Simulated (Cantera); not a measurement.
Source: NASA polynomial tables (part measured, part estimated), evaluated in Cantera. Values are per mole of reaction as written; species without (g) are pure solids or liquids, kept so even where they would boil at 1 bar. TiN: taken at fixed stoichiometry.

TiCl3(g) + 6 H2(g) + 3 N(g) ⇌ 3 NH4Cl + Ti

| T (K) | ΔH° (kJ) | ΔS° (J/K) | ΔG° (kJ) | log10 K |
|---|---|---|---|---|
| 400 | -1822.6 | -1246.3 | -1324.1 | 172.91 |
| 410 | -1822.4 | -1245.7 | -1311.7 | 167.10 |
| 420 | -1822.2 | -1245.1 | -1299.2 | 161.58 |
| 430 | -1821.9 | -1244.4 | -1286.8 | 156.31 |
| 440 | -1821.5 | -1243.6 | -1274.3 | 151.28 |
| 450 | -1821.1 | -1242.8 | -1261.9 | 146.47 |
| 460 | -1809.0 | -1216.3 | -1249.5 | 141.88 |
| 470 | ? | ? | ? | ? |
| 480 | -1809.6 | -1217.6 | -1225.2 | 133.32 |
| 490 | ? | ? | ? | ? |

**Question.** What belongs in the gaps?

**Answer.** 
- 470, ΔH° (kJ): -1809.3
- 470, ΔS° (J/K): -1217.0
- 470, ΔG° (kJ): -1237.4
- 470, log10 K: 137.51
- 490, ΔH° (kJ): -1809.9
- 490, ΔS° (J/K): -1218.1
- 490, ΔG° (kJ): -1213.0
- 490, log10 K: 129.31
